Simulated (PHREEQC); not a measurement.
**Brackish or sea water: speciation**

Model water analysis in mmol/kgw, 35 °C, pH 7.64:

```csv
constituent,mmol/kgw
Na,568
K,0.179
Ca,3.04
Mg,9.83
Cl,568
S(6),3.01
Alkalinity (meq/kgw),0.00254
Ba,0.02
```

Valence states are taken as typed.

Computed with PHREEQC (Pitzer model, pitzer.dat).

- ionic strength = 0.600 mol/kgw
- activity of water = 0.981
- specific conductance = 62100 µS/cm
- density = 1.017 g/cm³
- osmotic coefficient = 0.923
- charge-balance error = 1.7 %

| species | molality | activity | log γ |
|---|---|---|---|
| Cl- | 0.568 | 0.362 | -0.196 |
| Na+ | 0.568 | 0.404 | -0.148 |
| Mg+2 | 0.00983 | 0.00251 | -0.593 |
| Ca+2 | 0.00304 | 0.000729 | -0.620 |
| SO4-2 | 0.00301 | 0.000303 | -0.997 |
| K+ | 0.000179 | 0.000118 | -0.180 |
| Ba+2 | 2.00e-5 | 4.00e-6 | -0.699 |
| OH- | 1.53e-6 | 8.96e-7 | -0.233 |
| HCO3- | 6.43e-7 | 4.07e-7 | -0.198 |
| MgOH+ | 3.72e-7 | 3.89e-7 | 0.019 |
| H+ | 2.78e-8 | 2.29e-8 | -0.084 |
| CO2 | 1.72e-8 | 1.90e-8 | 0.042 |
| CO3-2 | 8.66e-9 | 9.70e-10 | -0.950 |
| MgCO3 | 2.39e-9 | 2.39e-9 | 0.000 |
| HSO4- | 1.37e-9 | 8.77e-10 | -0.195 |

Precipitation was switched off in this run. Saturation is exceeded, for instance for Barite; the values hold only as long as no solid forms. Complexes and solids missing from the database can't appear.
